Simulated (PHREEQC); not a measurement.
PHREEQC input (ion-association model, phreeqc.dat):

```
SOLUTION 1
  temp 25
  units mol/kgw
  pH 7 charge
  Cl 0.192
  Zn 0.096
  Ca 2.7e-05
  S(6) 0.52
  Na 0.5203
  B 0.0006
END
```

Output:

```
Initial solution 1.

-----------------------------Solution composition------------------------------

	Elements           Molality       Moles

	B                 6.000e-04   6.000e-04
	Ca                2.700e-05   2.700e-05
	Cl                1.920e-01   1.920e-01
	Na                5.203e-01   5.203e-01
	S(6)              5.200e-01   5.200e-01
	Zn                9.600e-02   9.600e-02

----------------------------Description of solution----------------------------

                                       pH  =   0.819      Charge balance
                                       pe  =   4.000
    Specific Conductance (µS/cm,  25°C)  = 89559
                        Density (g/cm³)  =   1.05282
                               Volume (L)  =   1.02160
                        Activity of water  =   0.976
                 Ionic strength (mol/kgw)  =   9.566e-01
                       Mass of water (kg)  =   1.000e+00
                 Total alkalinity (eq/kg)  =  -5.196e-01
                       Temperature (°C)  =  25.00
                  Electrical balance (eq)  =   1.824e-14
 Percent error, 100*(Cat-|An|)/(Cat+|An|)  =   0.00
                               Iterations  =  13
                                  Total H  = 1.115339e+02
                                  Total O  = 5.758802e+01

----------------------------Distribution of species----------------------------

                                               Log       Log       Log    mole V
   Species          Molality    Activity  Molality  Activity     Gamma  cm³/mol

   H+              2.037e-01   1.516e-01    -0.691    -0.819    -0.128      0.00
   OH-             1.118e-13   6.514e-14   -12.951   -13.186    -0.235     -2.17
   H2O             5.551e+01   9.757e-01     1.744    -0.011     0.000     18.07
B             6.000e-04
   H3BO3           6.000e-04   7.478e-04    -3.222    -3.126     0.096     39.23
   H2BO3-          3.621e-12   2.838e-12   -11.441   -11.547    -0.106     (0)
Ca            2.700e-05
   Ca+2            1.068e-05   2.635e-06    -4.972    -5.579    -0.608    -16.50
   CaHSO4+         1.001e-05   7.844e-06    -5.000    -5.105    -0.106     (0)
   CaSO4           6.315e-06   7.871e-06    -5.200    -5.104     0.096      7.50
   CaOH+           3.590e-18   2.814e-18   -17.445   -17.551    -0.106     (0)
Cl            1.920e-01
   Cl-             1.868e-01   1.141e-01    -0.729    -0.943    -0.214     18.93
   ZnCl+           4.447e-03   2.690e-03    -2.352    -2.570    -0.218    -16.92
   ZnCl2           2.579e-04   3.214e-04    -3.589    -3.493     0.096    102.03
   ZnCl3-          6.803e-05   4.115e-05    -4.167    -4.386    -0.218     10.45
   ZnCl4-2         1.372e-05   2.354e-06    -4.863    -5.628    -0.766    151.83
   ZnOHCl          1.709e-10   2.130e-10    -9.767    -9.672     0.096     (0)
H(0)          2.611e-13
   H2              1.306e-13   1.627e-13   -12.884   -12.789     0.096     28.61
Na            5.203e-01
   Na+             4.759e-01   3.468e-01    -0.323    -0.460    -0.137     -0.33
   NaSO4-          4.444e-02   2.920e-02    -1.352    -1.535    -0.182     22.77
   NaOH            1.812e-24   2.259e-24   -23.742   -23.646     0.096     (0)
O(0)          0.000e+00
   O2              0.000e+00   0.000e+00   -66.920   -66.824     0.096     30.40
S(6)          5.200e-01
   HSO4-           3.160e-01   2.476e-01    -0.500    -0.606    -0.106     41.09
   SO4-2           1.069e-01   1.680e-02    -0.971    -1.775    -0.804     18.09
   NaSO4-          4.444e-02   2.920e-02    -1.352    -1.535    -0.182     22.77
   ZnSO4           2.768e-02   3.450e-02    -1.558    -1.462     0.096     21.71
   Zn(SO4)2-2      1.248e-02   4.711e-03    -1.904    -2.327    -0.423     -2.45
   CaHSO4+         1.001e-05   7.844e-06    -5.000    -5.105    -0.106     (0)
   CaSO4           6.315e-06   7.871e-06    -5.200    -5.104     0.096      7.50
Zn            9.600e-02
   Zn+2            5.105e-02   8.759e-03    -1.292    -2.058    -0.766    -23.98
   ZnSO4           2.768e-02   3.450e-02    -1.558    -1.462     0.096     21.71
   Zn(SO4)2-2      1.248e-02   4.711e-03    -1.904    -2.327    -0.423     -2.45
   ZnCl+           4.447e-03   2.690e-03    -2.352    -2.570    -0.218    -16.92
   ZnCl2           2.579e-04   3.214e-04    -3.589    -3.493     0.096    102.03
   ZnCl3-          6.803e-05   4.115e-05    -4.167    -4.386    -0.218     10.45
   ZnCl4-2         1.372e-05   2.354e-06    -4.863    -5.628    -0.766    151.83
   ZnOHCl          1.709e-10   2.130e-10    -9.767    -9.672     0.096     (0)
   ZnOH+           7.886e-11   6.181e-11   -10.103   -10.209    -0.106     (0)
   Zn(OH)2         3.664e-18   4.567e-18   -17.436   -17.340     0.096     (0)
   Zn(OH)3-        1.186e-28   9.293e-29   -27.926   -28.032    -0.106     (0)
   Zn(OH)4-2       2.512e-40   0.000e+00   -39.600   -40.023    -0.423     (0)

------------------------------Saturation indices-------------------------------

  Phase               SI** log IAP   log K(298 K,   1 atm)

  Gypsum           -2.79     -7.38   -4.58  CaSO4:2H2O
  H2(g)            -9.69    -12.79   -3.10  H2
  H2O(g)           -1.51     -0.01    1.50  H2O
  Halite           -2.97     -1.40    1.57  NaCl
  O2(g)           -63.93    -66.82   -2.89  O2
  Zn(OH)2(e)      -11.94     -0.44   11.50  Zn(OH)2

**For a gas, SI = log10(fugacity). Fugacity = pressure * phi / 1 atm.
  For ideal gases, phi = 1.
```

No solid was allowed to form. Caution: at this ionic strength the ion-association model is outside its range; a Pitzer model would be the better tool where its parameters exist. Rows of some solids may be left out of the saturation table. The pe isn't typed and stays at its default of 4, so the indices of metals, sulfur and redox gases mean little.
